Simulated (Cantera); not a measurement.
Cantera run:

```python
import numpy as np
import cantera as ct

gas_names = """
    Br Br2 H HBr H2 Si SiBr SiBr2 SiBr3 SiBr4 SiH SiHBr3 SiH2 SiH2Br2 SiH3 SiH3Br SiH4 Si2 Si3
""".split()
cond_names = """
    Br2(cr) Br2(L) Si(cr) Si(L)
""".split()


# ... load() reads the species with a 1 bar reference pressure and builds the phases ...
atoms = {
    'Si': {'Si': 1},
    'HBr': {'H': 1, 'Br': 1},
}
top_T = {}  # K; cautious upper limits of use, not melting points


# ... equilibrate(T, P, feed) seeds the gas with the atoms and calls Mixture.equilibrate('TP', solver="vcs", rtol=1e-11, max_steps=5000) ...
results = []
feed = {'Si': 1, 'HBr': 11}  # mol
P = 100000  # Pa
for T in [773, 873, 973, 1073, 1173, 1273, 1373, 1473, 1573, 1673]:
    mix = equilibrate(T, P, feed)
    results.append((T, P, feed, dict(zip(mix.species_names, mix.species_moles))))

top = {s: max(r[3][s] / sum(r[3][g] for g in gas_names) for r in results) for s in gas_names}
cols = sorted((s for s in top if top[s] > 0.0001), key=lambda s: -top[s])[:6]
seen = [c for c in cond_names if any(r[3].get(c, 0) > 1e-12 for r in results)]
print("log10 of partial pressures in bar; condensed amounts in mol")
print(f"{'T/K':>10s}" + "".join(f"{s[:9]:>10s}" for s in cols + seen))
for T, P, feed, n in results:
    ng = sum(n[g] for g in gas_names)
    print(f"{T:10.4g}" + "".join(f"{np.log10(max(n[s] / ng * P / 1e5, 1e-99)):10.3f}" for s in cols)
          + "".join(f"{n.get(c, 0):10.4g}" for c in seen))
```

Result:

```
log10 of partial pressures in bar; condensed amounts in mol
       T/K       HBr        H2     SiBr4     SiBr2     SiBr3        Br
       773    -0.155    -0.699    -1.000   -11.235    -7.805    -7.544
       873    -0.155    -0.699    -1.000    -9.057    -6.467    -6.373
       973    -0.155    -0.699    -1.000    -7.336    -5.410    -5.440
      1073    -0.155    -0.699    -1.001    -5.944    -4.554    -4.679
      1173    -0.155    -0.700    -1.002    -4.796    -3.848    -4.045
      1273    -0.154    -0.701    -1.006    -3.838    -3.259    -3.510
      1373    -0.154    -0.705    -1.017    -3.034    -2.767    -3.049
      1473    -0.151    -0.717    -1.049    -2.378    -2.372    -2.643
      1573    -0.145    -0.745    -1.124    -1.881    -2.089    -2.276
      1673    -0.137    -0.790    -1.265    -1.546    -1.928    -1.938
```

Cantera equilibrium calculation (NASA polynomials, part measured and part estimated; ideal gas, pure solids and liquids). The tables' values for SiBr3 are old estimates; treat these amounts as uncertain.
